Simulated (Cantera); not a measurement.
What does this Cantera script print?

```python
import numpy as np
import cantera as ct

gas_names = """
    H2 NH3 CL
""".split()
cond_names = """
    NH4CL(a) NH4CL(b)
""".split()


# ... load() reads the species with a 1 bar reference pressure and builds the phases ...
species = {s.name: s for s in load("nasa_gas.yaml", gas_names) + load("nasa_condensed.yaml", cond_names)}
# Each term lists the table entries of one substance; the one whose range holds T is used.
reactions = {
    'H2(g) + 2 NH3(g) + 2 Cl(g) = 2 NH4Cl':
        [(-1, ['H2']), (-2, ['NH3']), (-2, ['CL']), (2, ['NH4CL(a)', 'NH4CL(b)'])],
}


def pick(names, T):
    return next(species[n] for n in names if species[n].thermo.min_temp <= T <= species[n].thermo.max_temp)


results = []
for label, terms in reactions.items():
    print(label)
    print("     T/K   dH/kJ  dS/(J/K)   dG/kJ   log10 K")
    for T in [300, 473, 523, 573, 623, 673, 723]:
        used = [(nu, pick(names, T)) for nu, names in terms]
        dH = sum(nu * s.thermo.h(T) for nu, s in used) / 1e6
        dS = sum(nu * s.thermo.s(T) for nu, s in used) / 1e3
        dG = dH - T * dS / 1e3
        logK = -dG * 1e6 / (ct.gas_constant * T * np.log(10))
        results.append((label, T, dH, dS, dG, logK, [s.name for _, s in used]))
        print(f"{T:8g} {dH:8.1f} {dS:8.1f} {dG:8.1f} {logK:8.2f}")
```

Output:

```
H2(g) + 2 NH3(g) + 2 Cl(g) = 2 NH4Cl
     T/K   dH/kJ  dS/(J/K)   dG/kJ   log10 K
     300   -779.8   -656.5   -582.8   101.48
     473   -763.8   -618.3   -471.3    52.05
     523   -762.7   -616.1   -440.5    43.99
     573   -761.2   -613.4   -409.7    37.35
     623   -759.3   -610.3   -379.1    31.79
     673   -757.1   -606.7   -348.7    27.07
     723   -754.4   -602.9   -318.5    23.01
```

Standard-state values (1 bar) from the NASA 1993 polynomials, evaluated with Cantera. Condensed species are held in their standard states even where they would react or evaporate.
